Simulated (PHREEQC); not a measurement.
Part of a PHREEQC output (ion-association model, phreeqc.dat) (species under 1e-09 mol/kgw left out):

```
Initial solution 1.

-----------------------------Solution composition------------------------------

	Elements           Molality       Moles

	C(4)              3.800e-03   3.800e-03
	Cl                6.400e-04   6.400e-04
	K                 1.880e-04   1.880e-04
	Na                4.440e-03   4.440e-03
	P                 9.400e-05   9.400e-05

----------------------------Description of solution----------------------------

                                       pH  =   8.327      Charge balance
                                       pe  =   4.000
    Specific Conductance (µS/cm,  20°C)  = 391
                        Density (g/cm³)  =   0.99848
                               Volume (L)  =   1.00190
                        Activity of water  =   1.000
                 Ionic strength (mol/kgw)  =   4.746e-03
                       Mass of water (kg)  =   1.000e+00
                 Total alkalinity (eq/kg)  =   3.894e-03
                       Total CO2 (mol/kg)  =   3.800e-03
                       Temperature (°C)  =  20.00
                  Electrical balance (eq)  =   1.830e-16
 Percent error, 100*(Cat-|An|)/(Cat+|An|)  =   0.00
                               Iterations  =   7
                                  Total H  = 1.110163e+02
                                  Total O  = 5.551796e+01

----------------------------Distribution of species----------------------------

                                               Log       Log       Log    mole V
   Species          Molality    Activity  Molality  Activity     Gamma  cm³/mol

   OH-             1.566e-06   1.454e-06    -5.805    -5.838    -0.032     -4.29
   H+              5.033e-09   4.709e-09    -8.298    -8.327    -0.029      0.00
   H2O             5.551e+01   9.998e-01     1.744    -0.000     0.000     18.05
C(4)          3.800e-03
   HCO3-           3.710e-03   3.454e-03    -2.431    -2.462    -0.031     24.32
   CO3-2           4.112e-05   3.089e-05    -4.386    -4.510    -0.124     -5.60
   CO2             3.914e-05   3.918e-05    -4.407    -4.407     0.000     34.19
   NaHCO3          8.224e-06   8.233e-06    -5.085    -5.084     0.000      1.80
   NaCO3-          1.973e-06   1.833e-06    -5.705    -5.737    -0.032     -1.49
Cl            6.400e-04
   Cl-             6.400e-04   5.944e-04    -3.194    -3.226    -0.032     17.94
K             1.880e-04
   K+              1.880e-04   1.745e-04    -3.726    -3.758    -0.032      8.87
   KHPO4-          2.408e-08   2.241e-08    -7.618    -7.649    -0.031     38.53
Na            4.440e-03
   Na+             4.429e-03   4.119e-03    -2.354    -2.385    -0.032     -1.71
   NaHCO3          8.224e-06   8.233e-06    -5.085    -5.084     0.000      1.80
   NaCO3-          1.973e-06   1.833e-06    -5.705    -5.737    -0.032     -1.49
   NaHPO4-         5.682e-07   5.290e-07    -6.245    -6.277    -0.031     33.90
P             9.400e-05
   HPO4-2          8.788e-05   6.586e-05    -4.056    -4.181    -0.125      6.99
   H2PO4-          5.520e-06   5.139e-06    -5.258    -5.289    -0.031     33.36
   NaHPO4-         5.682e-07   5.290e-07    -6.245    -6.277    -0.031     33.90
   KHPO4-          2.408e-08   2.241e-08    -7.618    -7.649    -0.031     38.53
   PO4-3           1.105e-08   5.696e-09    -7.957    -8.244    -0.288    -22.51

------------------------------Saturation indices-------------------------------

  Phase               SI** log IAP   log K(293 K,   1 atm)

  CO2(g)           -3.00     -4.41   -1.41  CO2
  H2(g)           -24.69    -27.78   -3.09  H2
  H2O(g)           -1.63     -0.00    1.63  H2O
  Halite           -7.18     -5.61    1.57  NaCl
  O2(g)           -35.60    -38.46   -2.85  O2
  Sylvite          -7.86     -6.98    0.87  KCl

**For a gas, SI = log10(fugacity). Fugacity = pressure * phi / 1 atm.
  For ideal gases, phi = 1.
```

Q: What share of the C does its main species hold, and what mean charge does dissolved C carry?

A: HCO3- holds 98 % of the C; over all its species the charge per C is -1.00.

Precipitation was switched off in this run. Rows of some solids may be left out of the saturation table. The pe isn't typed and stays at its default of 4, so the indices of metals, sulfur and redox gases mean little.
